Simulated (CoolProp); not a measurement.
The fluid at 232.06 K and 3.84 MPa flows at 1.4 m/s in a round tube of 100 mm bore and 45 µm roughness, fully developed (64/Re and Nu = 3.66 if laminar; Colebrook and Gnielinski if turbulent). The same conditions are run with several fluids, on thermodynamics alone (safety and materials aside).

Model: reference Helmholtz-energy equation of state of each fluid (CHF3 (R23): Penoncello 2003; R143a: Lemmon and Jacobsen 2000; R236FA: Pan 2012; methanol: de Reuck 1993; sulfur hexafluoride: Guder 2009), in CoolProp.

Rank CHF3 (R23), R143a, R236FA, methanol, sulfur hexafluoride by Reynolds number, highest first.

CHF3 (R23) (1020000), R143a (770000), sulfur hexafluoride (666000), R236FA (273000), methanol (63900)

| fluid | Darcy friction factor | pressure drop (Pa/m) | heat-transfer coefficient (W/(m² K)) | mass flow (kg/h) |
|---|---|---|---|---|
| CHF3 (R23) | 0.0168 | 213 | 3620 | 51100 |
| R143a | 0.0170 | 193 | 2910 | 45900 |
| R236FA | 0.0181 | 278 | 1810 | 62200 |
| methanol | 0.0215 | 179 | 1390 | 33700 |
| sulfur hexafluoride | 0.0171 | 306 | 2360 | 72100 |

Transport values come from each fluid's own correlations; those of R143a, R236FA are estimates that may be off by 10 % or more.
